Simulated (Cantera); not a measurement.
Gas-phase reforming

An isothermal, constant-pressure homogeneous reactor starts with 27.3 % CH4, 23.5 % H2O, 49.2 % H2, at 2200 K and 500000 Pa.

Computed with Cantera and GRI-Mech 3.0 (53 species, 325 reactions).

```tsv
t (s)	x CH4	x H2O	x H2	x HO2	x CH3	x CH2O	x H2O2
0.000400	0.0164	0.141	0.724	2.99e-11	0.000941	2.66e-6	1.08e-10
0.00102	0.0123	0.103	0.753	1.53e-11	0.000694	1.45e-6	5.53e-11
0.00261	0.00847	0.0602	0.784	5.06e-12	0.000465	6.65e-7	1.81e-11
0.00666	0.00511	0.0269	0.808	<1e-12	0.000275	3.43e-7	3.51e-12
0.0170	0.00305	0.00810	0.822	<1e-12	0.000162	2.68e-7	<1e-12
0.0434	0.00221	0.00101	0.827	<1e-12	0.000117	2.60e-7	<1e-12
0.111	0.00209	2.41e-5	0.828	<1e-12	0.000111	2.60e-7	<1e-12
0.283	0.00209	1.54e-5	0.828	<1e-12	0.000111	2.60e-7	<1e-12
0.722	0.00209	1.54e-5	0.828	<1e-12	0.000111	2.60e-7	<1e-12
1.84	0.00209	1.54e-5	0.828	<1e-12	0.000111	2.60e-7	<1e-12
4.71	0.00209	1.54e-5	0.828	<1e-12	0.000111	2.60e-7	<1e-12
12.0	0.00209	1.54e-5	0.828	<1e-12	0.000111	2.60e-7	<1e-12
30.7	0.00209	1.54e-5	0.828	<1e-12	0.000111	2.60e-7	<1e-12
78.3	0.00209	1.54e-5	0.828	<1e-12	0.000111	2.60e-7	<1e-12
200	0.00209	1.54e-5	0.828	<1e-12	0.000111	2.60e-7	<1e-12
```
x: mole fraction; the columns are a selection and need not sum to one.

Equilibrium at this temperature and pressure: CH4 0.00209, H2O 1.56e-5, H2 0.828, HO2 <1e-12, CH3 0.000111, CH2O 2.60e-7, H2O2 <1e-12 (gas phase only).
